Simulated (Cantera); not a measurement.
**Dilute partial oxidation**

An isothermal, constant-pressure homogeneous reactor starts with C2H6 : O2 : N2 = 0.0094 : 0.029 : 1 (molar parts), at 1423 K and 2.00 bar.

Model: GRI-Mech 3.0 (53 species, 325 reactions), integrated in Cantera. The temperature is held fixed by assumption; the heat of reaction is taken as removed at once.

```json
[
 {"t (s)": "5.00e-5", "x C2H6": "0.00824", "x O2": "0.0277", "x N2O": "4.25e-10", "x CH2CO": "3.14e-6", "x O": "2.35e-6"},
 {"t (s)": "0.000121", "x C2H6": "0.00421", "x O2": "0.0259", "x N2O": "3.20e-9", "x CH2CO": "0.000175", "x O": "7.18e-6"},
 {"t (s)": "0.000292", "x C2H6": "3.15e-5", "x O2": "0.0135", "x N2O": "2.13e-8", "x CH2CO": "0.000335", "x O": "5.99e-5"},
 {"t (s)": "0.000707", "x C2H6": "<1e-12", "x O2": "0.00136", "x N2O": "8.21e-8", "x CH2CO": "<1e-12", "x O": "0.000295"},
 {"t (s)": "0.00171", "x C2H6": "<1e-12", "x O2": "0.000136", "x N2O": "2.40e-8", "x CH2CO": "<1e-12", "x O": "2.97e-5"},
 {"t (s)": "0.00414", "x C2H6": "<1e-12", "x O2": "1.22e-5", "x N2O": "6.95e-9", "x CH2CO": "<1e-12", "x O": "2.67e-6"},
 {"t (s)": "0.0100", "x C2H6": "<1e-12", "x O2": "1.42e-6", "x N2O": "3.14e-9", "x CH2CO": "<1e-12", "x O": "3.04e-7"},
 {"t (s)": "0.0242", "x C2H6": "<1e-12", "x O2": "1.92e-7", "x N2O": "3.51e-9", "x CH2CO": "<1e-12", "x O": "3.94e-8"},
 {"t (s)": "0.0585", "x C2H6": "<1e-12", "x O2": "2.72e-8", "x N2O": "5.84e-9", "x CH2CO": "<1e-12", "x O": "5.17e-9"},
 {"t (s)": "0.141", "x C2H6": "<1e-12", "x O2": "3.91e-9", "x N2O": "7.24e-9", "x CH2CO": "<1e-12", "x O": "6.79e-10"},
 {"t (s)": "0.342", "x C2H6": "<1e-12", "x O2": "6.02e-10", "x N2O": "5.45e-9", "x CH2CO": "<1e-12", "x O": "1.04e-10"},
 {"t (s)": "0.827", "x C2H6": "<1e-12", "x O2": "1.13e-10", "x N2O": "3.05e-9", "x CH2CO": "<1e-12", "x O": "2.31e-11"},
 {"t (s)": "2.00", "x C2H6": "<1e-12", "x O2": "3.67e-11", "x N2O": "1.81e-9", "x CH2CO": "<1e-12", "x O": "9.87e-12"}
]
```
x: mole fraction; the columns are a selection and need not sum to one.

Equilibrium at this temperature and pressure: C2H6 <1e-12, O2 1.12e-11, N2O <1e-12, CH2CO <1e-12, O 3.21e-12 (gas phase only).
